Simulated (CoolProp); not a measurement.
Vapour-liquid equilibrium of R134a (1) + CF3OCH3 (HFE-143m) (2) at 345.6 K; x and y are mole fractions of (1).

Model: multi-fluid Helmholtz-energy mixture model, Tillner-Roth 1994 and Akasaka 2012; pair parameters Bell 2016, in CoolProp.

```csv
x,"bubble pressure, mixture model (bar)","bubble pressure, Raoult's law (bar)","y, mixture model","y, Raoult's law"
0.05,19.11,19.06,0.056,0.059
0.15,19.53,19.40,0.166,0.173
0.25,19.94,19.75,0.271,0.283
0.35,20.32,20.10,0.374,0.389
0.45,20.68,20.45,0.474,0.492
0.55,21.02,20.79,0.572,0.591
0.65,21.34,21.14,0.669,0.687
0.75,21.65,21.49,0.765,0.780
0.85,21.94,21.83,0.859,0.870
0.95,22.22,22.18,0.953,0.957
```

The largest gap from Raoult's law is +1.1 % in bubble pressure, at x = 0.45. No azeotrope shows between x = 0.05 and 0.95.

Pair parameters are fitted to limited data, so mixtures are less certain than the pure fluids.
